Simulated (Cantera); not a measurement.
What does this Cantera script print?

```python
import numpy as np
import cantera as ct

gas_names = """
    C CCL CCL2 CCL3 CCL4 CH CHCL CHCL3 CH2 CH2CL2 CH3 CH3CL CH4 C2 C2CL2 C2CL4 C2CL6 C2H C2HCL
    C2H2,acetylene C2H2,vinylidene C2H3,vinyl C2H4 C2H5 C2H6 C3 C3H3,propargyl C3H4,allene C3H4,propyne
    C3H4,cyclo- C3H5,allyl C3H6,propylene C3H6,cyclo- C3H7,n-propyl C3H7,i-propyl C3H8 C4 C4H2
    C4H4,1,3-cyclo- C4H6,butadiene C4H6,2-butyne C4H6,cyclo- C4H8,1-butene C4H8,cis2-buten
    C4H8,tr2-butene C4H8,isobutene C4H8,cyclo- C4H9,n-butyl C4H9,i-butyl C4H9,s-butyl C4H9,t-butyl
    C4H10,isobutane C4H10,n-butane C5 C5H6,1,3cyclo- C5H8,cyclo- C5H10,1-pentene C5H10,cyclo-
    C5H11,pentyl C5H11,t-pentyl C5H12,n-pentane C5H12,i-pentane CH3C(CH3)2CH3 C6H2 C6H5,phenyl C6H6
    C6H10,cyclo- C6H12,1-hexene C6H12,cyclo- C6H13,n-hexyl C7H7,benzyl C7H8 C7H14,1-heptene
    C7H15,n-heptyl C7H16,n-heptane C8H8,styrene C8H10,ethylbenz C8H16,1-octene C8H17,n-octyl
    C8H18,isooctane C8H18,n-octane C9H19,n-nonyl C10H8,naphthale C10H21,n-decyl C12H9,o-bipheny
    C12H10,bipheny CL CL2 H HCL H2
""".split()
cond_names = """
    C(gr) C6H6(L) C7H8(L) C8H18(L),n-octa
""".split()


def load(file, names, dense=False):
    # The tables refer to 1 bar. Condensed volumes are neglected.
    table = {s.name: s for s in ct.Species.list_from_file(file)}
    out = []
    for n in names:
        d = dict(table[n].input_data)
        d["thermo"] = dict(d["thermo"], **{"reference-pressure": 1e5})
        if dense:
            d["equation-of-state"] = {"model": "constant-volume", "density": "1e6 g/cm^3"}
        out.append(ct.Species.from_dict(d))
    return out


gas = ct.Solution(thermo="ideal-gas", species=load("nasa_gas.yaml", gas_names))
cond = {s.name: ct.Solution(thermo="fixed-stoichiometry", species=[s], name=s.name)
        for s in load("nasa_condensed.yaml", cond_names, dense=True)}
atoms = {
    'CH3Cl': {'C': 1, 'H': 3, 'CL': 1},
    'HCl': {'H': 1, 'CL': 1},
}
top_T = {'C(gr)': 4500}  # K; cautious upper limits of use, not melting points


def equilibrate(T, P, feed):
    n = {}
    for name, mol in feed.items():
        for a, k in atoms[name].items():
            n[a] = n.get(a, 0.0) + k * mol
    gas.TPX = T, P, n
    mass = sum(n.values()) * gas.mean_molecular_weight
    gas.equilibrate("TP")
    valid = [c for c in cond.values() if c.min_temp <= T <= top_T.get(c.name, c.max_temp)]
    mix = ct.Mixture([(gas, mass / gas.mean_molecular_weight)] + [(c, 0.0) for c in valid])
    mix.T, mix.P = T, P
    mix.equilibrate("TP", solver="vcs", rtol=1e-11, max_steps=5000)
    return mix


results = []
feed = {'CH3Cl': 1, 'HCl': 0.013}  # mol
T = 3523.15  # K
P = 39  # Pa
mix = equilibrate(T, P, feed)
results.append((T, P, feed, dict(zip(mix.species_names, mix.species_moles))))
x = sorted(zip(gas.X, gas.species_names), reverse=True)
print(f"T = {T:g} K  P = {P:g} Pa  gas = {mix.phase_moles(0):.4g} mol")
print("   x: " + "  ".join(f"{s} {v:.3e}" for v, s in x if v > 0.001))
print("   condensed (mol): " + ("  ".join(f"{mix.phase(i).name} {mix.phase_moles(i):.4g}"
      for i in range(1, mix.n_phases) if mix.phase_moles(i) > 1e-12) or "none"))
```

Output:

```
T = 3523.15 K  P = 39 Pa  gas = 4.992 mol
   x: H 6.026e-01  CL 2.027e-01  C 1.887e-01  C2 4.491e-03
   condensed (mol): none
```

Cantera equilibrium calculation (NASA polynomials, part measured and part estimated; ideal gas, pure solids and liquids).
